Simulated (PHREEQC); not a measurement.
Predominance of Cu at 25 °C: total Cu 3e-06 mol/kgw, in an inert sodium salt; pH is set by adding NaOH or an inert acid, and the ionic strength runs from 0.0010 to 0.14 mol/kgw over the map. No CO2 enters from the air. The second axis is pe, inside the stability field of water, with full redox equilibrium. Solids allowed: Tenorite, CuMetal, Cuprite. Others were left out.  Each point names the form that holds most of the Cu.

Computed with PHREEQC (ion-association model, wateq4f.dat).

**Question.** Which form predominates at each of these points? (1) pH 12, pe -3 (Eh -0.18 V); (2) pH 11, pe 3 (Eh 0.18 V); (3) pH 8, pe 6 (Eh 0.35 V); (4) pH 11, pe -5 (Eh -0.30 V); (5) pH 1, pe 13 (Eh 0.77 V).

**Answer.** (1) Cuprite (solid); (2) Tenorite (solid); (3) Tenorite (solid); (4) CuMetal (solid); (5) Cu+2.

Phases and species missing from the database can't appear, and slow reactions may keep a real system off this map.
